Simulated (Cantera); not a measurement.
Cantera with NASA thermochemical tables; ideal gases at 1 bar, condensed phases pure. Values are per mole of reaction as written; species without (g) are pure solids or liquids, kept so even where they would boil at 1 bar. VN, VO: taken at fixed stoichiometry.

Problem. Between 1125 and 1300 K, where is each reaction favourable under standard conditions?
- NO2(g) + VO → 3 O(g) + VN

Solution. 
- NO2(g) + VO → 3 O(g) + VN: ΔG° is 647 kJ at 1125 K and 602 kJ at 1300 K; it stays positive (K < 1). ΔH° is 936 kJ and ΔS° 257 J/K at 1300 K.
